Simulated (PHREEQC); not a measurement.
Part of a PHREEQC output (ion-association model, wateq4f.dat) (species under 1e-09 mol/kgw left out):

```
Initial solution 1.

-----------------------------Solution composition------------------------------

	Elements           Molality       Moles

	Ag                4.400e-04   4.400e-04
	B                 1.100e-01   1.100e-01
	Cl                7.400e-04   7.400e-04
	F                 4.400e-01   4.400e-01
	K                 7.400e-04   7.400e-04
	Na                1.100e-01   1.100e-01
	S(6)              2.200e-04   2.200e-04

----------------------------Description of solution----------------------------

                                       pH  =   2.701      Charge balance
                                       pe  =   4.000
                        Activity of water  =   0.996
                 Ionic strength (mol/kgw)  =   1.135e-01
                       Mass of water (kg)  =   1.000e+00
                 Total alkalinity (eq/kg)  =  -3.300e-01
                       Temperature (°C)  =  25.00
                  Electrical balance (eq)  =  -2.277e-12
 Percent error, 100*(Cat-|An|)/(Cat+|An|)  =  -0.00
                               Iterations  =  10
                                  Total H  = 1.110329e+02
                                  Total O  = 5.551733e+01

----------------------------Distribution of species----------------------------

                                               Log       Log       Log    mole V
   Species          Molality    Activity  Molality  Activity     Gamma  cm³/mol

   H+              2.429e-03   1.992e-03    -2.615    -2.701    -0.086      0.00
   H2O             5.551e+01   9.960e-01     1.744    -0.002     0.000     18.07
Ag            4.400e-04
   Ag+             2.692e-04   2.084e-04    -3.570    -3.681    -0.111     (0)
   AgCl            1.603e-04   1.645e-04    -3.795    -3.784     0.011     (0)
   AgCl2-          9.010e-06   6.976e-06    -5.045    -5.156    -0.111     (0)
   AgF             1.182e-06   1.213e-06    -5.927    -5.916     0.011     (0)
   AgSO4-          3.201e-07   2.478e-07    -6.495    -6.606    -0.111     (0)
   AgCl3-2         8.620e-09   3.097e-09    -8.064    -8.509    -0.445     (0)
B             1.100e-01
   BF4-            1.030e-01   7.554e-02    -0.987    -1.122    -0.135     (0)
   BF3OH-          4.973e-03   3.648e-03    -2.303    -2.438    -0.135     (0)
   H3BO3           1.157e-03   1.188e-03    -2.937    -2.925     0.011     (0)
   BF2(OH)2-       8.922e-04   6.545e-04    -3.050    -3.184    -0.135     (0)
   BF(OH)3-        1.638e-06   1.202e-06    -5.786    -5.920    -0.135     (0)
Cl            7.400e-04
   Cl-             5.617e-04   4.240e-04    -3.251    -3.373    -0.122     (0)
   AgCl            1.603e-04   1.645e-04    -3.795    -3.784     0.011     (0)
   AgCl2-          9.010e-06   6.976e-06    -5.045    -5.156    -0.111     (0)
   AgCl3-2         8.620e-09   3.097e-09    -8.064    -8.509    -0.445     (0)
F             4.400e-01
   BF4-            1.030e-01   7.554e-02    -0.987    -1.122    -0.135     (0)
   HF              7.397e-03   7.593e-03    -2.131    -2.120     0.011     (0)
   BF3OH-          4.973e-03   3.648e-03    -2.303    -2.438    -0.135     (0)
   F-              3.380e-03   2.542e-03    -2.471    -2.595    -0.124     (0)
   BF2(OH)2-       8.922e-04   6.545e-04    -3.050    -3.184    -0.135     (0)
   H2F2            1.464e-04   1.502e-04    -3.835    -3.823     0.011     (0)
   NaF             1.213e-04   1.245e-04    -3.916    -3.905     0.011     (0)
   HF2-            9.848e-05   7.405e-05    -4.007    -4.131    -0.124     (0)
   BF(OH)3-        1.638e-06   1.202e-06    -5.786    -5.920    -0.135     (0)
   AgF             1.182e-06   1.213e-06    -5.927    -5.916     0.011     (0)
K             7.400e-04
   K+              7.397e-04   5.584e-04    -3.131    -3.253    -0.122     (0)
   KSO4-           3.065e-07   2.392e-07    -6.514    -6.621    -0.108     (0)
Na            1.100e-01
   Na+             1.098e-01   8.515e-02    -0.959    -1.070    -0.111     (0)
   NaF             1.213e-04   1.245e-04    -3.916    -3.905     0.011     (0)
   NaSO4-          3.334e-05   2.602e-05    -4.477    -4.585    -0.108     (0)
S(6)          2.200e-04
   SO4-2           1.707e-04   6.098e-05    -3.768    -4.215    -0.447     (0)
   NaSO4-          3.334e-05   2.602e-05    -4.477    -4.585    -0.108     (0)
   HSO4-           1.538e-05   1.181e-05    -4.813    -4.928    -0.115     (0)
   AgSO4-          3.201e-07   2.478e-07    -6.495    -6.606    -0.111     (0)
   KSO4-           3.065e-07   2.392e-07    -6.514    -6.621    -0.108     (0)

------------------------------Saturation indices-------------------------------

  Phase               SI** log IAP   log K(298 K,   1 atm)

  Ag2O            -14.54     -1.96   12.58  Ag2O
  AgF:4H2O         -6.83     -6.28    0.55  AgF:4H2O
  AgMetal           5.83     -7.68  -13.51  Ag
  Cerargyrite       2.70     -7.05   -9.75  AgCl
  H2(g)           -13.40    -16.55   -3.15  H2
  H2O(g)           -1.51     -0.00    1.51  H2O
  Halite           -6.02     -4.44    1.58  NaCl
  Mirabilite       -5.26     -6.37   -1.11  Na2SO4:10H2O
  O2(g)           -56.39    -59.28   -2.89  O2
  Thenardite       -6.18     -6.35   -0.18  Na2SO4

**For a gas, SI = log10(fugacity). Fugacity = pressure * phi / 1 atm.
  For ideal gases, phi = 1.
```

### Question
What share of the F does its main species hold, and what mean charge does dissolved F carry?

### Answer
BF4- holds 94 % of the F; over all its species the charge per F is -0.26.

Precipitation was switched off in this run. Examples of supersaturated solids here: Cerargyrite. Others may be too. Species that the database lacks are ignored. Real BF4- forms and hydrolyses slowly; the run takes it at equilibrium. Rows of some solids may be left out of the saturation table. The pe isn't typed and stays at its default of 4, so the indices of metals, sulfur and redox gases mean little.
